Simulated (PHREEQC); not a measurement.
Part of a PHREEQC output (ion-association model, wateq4f.dat) (species under 1e-09 mol/kgw left out):

```
Initial solution 1.

-----------------------------Solution composition------------------------------

	Elements           Molality       Moles

	Cl                1.480e-03   1.480e-03
	N(5)              1.405e-01   1.405e-01
	Pb                7.400e-04   7.400e-04
	Zn                6.800e-02   6.800e-02

----------------------------Description of solution----------------------------

                                       pH  =   2.449      Charge balance
                                       pe  =   4.000
                        Activity of water  =   0.996
                 Ionic strength (mol/kgw)  =   2.098e-01
                       Mass of water (kg)  =   1.000e+00
                 Total alkalinity (eq/kg)  =  -4.500e-03
                       Temperature (°C)  =  45.00
                  Electrical balance (eq)  =   1.159e-10
 Percent error, 100*(Cat-|An|)/(Cat+|An|)  =   0.00
                               Iterations  =   9
                                  Total H  = 1.110169e+02
                                  Total O  = 5.592772e+01

----------------------------Distribution of species----------------------------

                                               Log       Log       Log    mole V
   Species          Molality    Activity  Molality  Activity     Gamma  cm³/mol

   H+              4.500e-03   3.555e-03    -2.347    -2.449    -0.102      0.00
   H2O             5.551e+01   9.963e-01     1.744    -0.002     0.000     18.19
Cl            1.480e-03
   Cl-             1.302e-03   9.108e-04    -2.885    -3.041    -0.155     (0)
   ZnCl+           1.673e-04   1.182e-04    -3.777    -3.927    -0.151     (0)
   PbCl+           1.074e-05   7.907e-06    -4.969    -5.102    -0.133     (0)
   ZnCl2           1.158e-07   1.216e-07    -6.936    -6.915     0.021     (0)
   PbCl2           7.663e-09   8.042e-09    -8.116    -8.095     0.021     (0)
N(5)          1.405e-01
   NO3-            1.402e-01   9.558e-02    -0.853    -1.020    -0.167     (0)
   PbNO3+          2.631e-04   1.937e-04    -3.580    -3.713    -0.133     (0)
Pb            7.400e-04
   Pb+2            4.662e-04   1.370e-04    -3.331    -3.863    -0.532     (0)
   PbNO3+          2.631e-04   1.937e-04    -3.580    -3.713    -0.133     (0)
   PbCl+           1.074e-05   7.907e-06    -4.969    -5.102    -0.133     (0)
   PbCl2           7.663e-09   8.042e-09    -8.116    -8.095     0.021     (0)
   PbOH+           1.017e-09   7.487e-10    -8.993    -9.126    -0.133     (0)
Zn            6.800e-02
   Zn+2            6.783e-02   2.110e-02    -1.169    -1.676    -0.507     (0)
   ZnCl+           1.673e-04   1.182e-04    -3.777    -3.927    -0.151     (0)
   ZnCl2           1.158e-07   1.216e-07    -6.936    -6.915     0.021     (0)
   ZnOH+           3.649e-08   2.687e-08    -7.438    -7.571    -0.133     (0)

------------------------------Saturation indices-------------------------------

  Phase               SI** log IAP   log K(318 K,   1 atm)

  Cotunnite        -5.43     -9.94   -4.51  PbCl2
  H2(g)           -12.90    -16.13   -3.23  H2
  H2O(g)           -1.03     -0.00    1.03  H2O
  Litharge        -10.93      1.03   11.97  PbO
  Massicot        -11.10      1.03   12.14  PbO
  Minium          -52.96     16.00   68.96  Pb3O4
  O2(g)           -51.07    -54.08   -3.01  O2
  Pb(OH)2          -6.47      1.03    7.51  Pb(OH)2
  Pb2O(OH)2       -24.13      2.07   26.20  PbO:Pb(OH)2
  Pb2O3           -46.08     14.96   61.04  Pb2O3
  PbMetal         -16.15    -11.86    4.29  Pb
  PbO:0.3H2O      -11.95      1.03   12.98  PbO:0.33H2O
  Plattnerite     -32.11     13.93   46.04  PbO2
  Zincite(c)       -6.91      3.22   10.13  ZnO
  Zn(NO3)2:6H2O    -7.42     -3.72    3.69  Zn(NO3)2:6H2O
  Zn(OH)2-a        -9.23      3.22   12.45  Zn(OH)2
  Zn(OH)2-b        -8.53      3.22   11.75  Zn(OH)2
  Zn(OH)2-c        -8.98      3.22   12.20  Zn(OH)2
  Zn(OH)2-e        -8.28      3.22   11.50  Zn(OH)2
  Zn(OH)2-g        -8.49      3.22   11.71  Zn(OH)2
  Zn2(OH)3Cl      -14.25      0.95   15.20  Zn2(OH)3Cl
  Zn5(OH)8Cl2     -33.38      5.12   38.50  Zn5(OH)8Cl2
  ZnCl2           -13.98     -7.76    6.22  ZnCl2
  ZnMetal         -33.74     -9.68   24.06  Zn
  ZnO(a)           -8.09      3.22   11.31  ZnO

**For a gas, SI = log10(fugacity). Fugacity = pressure * phi / 1 atm.
  For ideal gases, phi = 1.
```

### Question
What share of the Pb does its main species hold, and what mean charge does dissolved Pb carry?

### Answer
Pb+2 holds 63 % of the Pb; over all its species the charge per Pb is 1.63.

No solid was allowed to form. Complexes and solids missing from the database can't appear. Away from 25 °C the constants follow the database's enthalpies or fits; those with neither stay at their 25 °C values. Rows of some solids may be left out of the saturation table. The pe isn't typed and stays at its default of 4, so the indices of metals, sulfur and redox gases mean little. Solids whose constants lack an enthalpy keep their 25 °C log K in the table.
